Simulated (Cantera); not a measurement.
Cantera run:

```python
import numpy as np
import cantera as ct

gas_names = """
    O2 CL2
""".split()
cond_names = """
    Ca(L) CaCL2(L) CaO(s)
""".split()


# ... load() reads the species with a 1 bar reference pressure and builds the phases ...
species = {s.name: s for s in load("nasa_gas.yaml", gas_names) + load("nasa_condensed.yaml", cond_names)}
T = 1175
g = {n: (s.thermo.h(T) - T * s.thermo.s(T)) / (ct.gas_constant * T * np.log(10)) for n, s in species.items()}
valid = cond_names  # the entries whose range holds T


def stable(la, lb):
    # potentials (over RT ln 10) of the two non-metals from log10 p(O2) and log10 p(CL2) in bar
    mu = {}
    mu["O"] = (g["O2"] + la) / 2
    mu["Cl"] = (g["CL2"] + lb) / 2
    cost = {}
    for n in valid:
        c = species[n].composition
        cost[n] = (g[n] - sum(c.get(e, 0) * m for e, m in mu.items())) / c["Ca"]
    return min(cost, key=cost.get)


results = []
for lb in [0, -4.1, -8.2, -12.4, -16.5, -20.6, -24.8, -28.9, -33]:
    row = [stable(la, lb) for la in [-36, -33.6, -31.2, -28.8, -26.4, -24, -21.6, -19.2, -16.8, -14.4, -12, -9.6, -7.2, -4.8, -2.4, 0]]
    results.append(row)
    print(f"{lb:6.1f}  " + " ".join(f"{valid.index(n):x}" for n in row))
print("key: " + ", ".join(f"{i:x} {n}" for i, n in enumerate(valid)))
```

It prints:

```
   0.0  1 1 1 1 1 1 1 1 1 1 1 1 1 1 1 1
  -4.1  1 1 1 1 1 1 1 1 1 1 1 1 1 1 1 1
  -8.2  1 1 1 1 1 1 1 1 1 1 1 1 1 2 2 2
 -12.4  1 1 1 1 1 1 1 1 1 2 2 2 2 2 2 2
 -16.5  1 1 1 1 1 1 2 2 2 2 2 2 2 2 2 2
 -20.6  1 1 2 2 2 2 2 2 2 2 2 2 2 2 2 2
 -24.8  2 2 2 2 2 2 2 2 2 2 2 2 2 2 2 2
 -28.9  2 2 2 2 2 2 2 2 2 2 2 2 2 2 2 2
 -33.0  2 2 2 2 2 2 2 2 2 2 2 2 2 2 2 2
key: 0 Ca(L), 1 CaCL2(L), 2 CaO(s)
```

Cantera with NASA thermochemical tables; ideal gases at 1 bar, condensed phases pure. Not in the tables: oxide halides.
